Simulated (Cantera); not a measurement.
Mixture: 5.72 % C₂H₄, 19.5 % O₂, 73.2 % N₂, 1.60 % H₂, equivalence ratio 0.92, at 2.37 atm, adiabatic and at constant pressure. Ignition delay is the time to a rise of 400 K.

Detailed kinetics in Cantera: GRI-Mech 3.0 (53 species, 325 reactions). GRI-Mech 3.0 was tuned for natural gas; its chemistry of ethylene as a main component is partial and can be far from experiment. Where the delays flatten at high temperature, the 400 K rule measures the pace of heat release, not the induction time.

Predict: delay at 1100 K; delay at 1250 K; delay at 1400 K; delay at 1550 K; delay at 1700 K; apparent activation energy between 1625 and 1775 K.


```
Quantity                                                Value
--------------------------------------------------  ---------
delay at 1100 K                                       2.79 ms
delay at 1250 K                                       76.3 µs
delay at 1400 K                                       18.9 µs
delay at 1550 K                                       9.65 µs
delay at 1700 K                                       6.07 µs
apparent activation energy between 1625 and 1775 K  66 kJ/mol
```
